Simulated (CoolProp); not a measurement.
n-dodecane at 318.34 K and 6.55 MPa is throttled through a valve to 0.2 MPa with no heat exchange. Each further row changes one setting.

Values from CoolProp's reference Helmholtz-energy equation of state, Lemmon 2004. It is a short technical equation, of lower accuracy than the large ones.

```tsv
case	temperature change (K)
as stated	+2.6
outlet pressure 0.06 MPa	+2.7
outlet pressure 0.26 MPa	+2.6
```
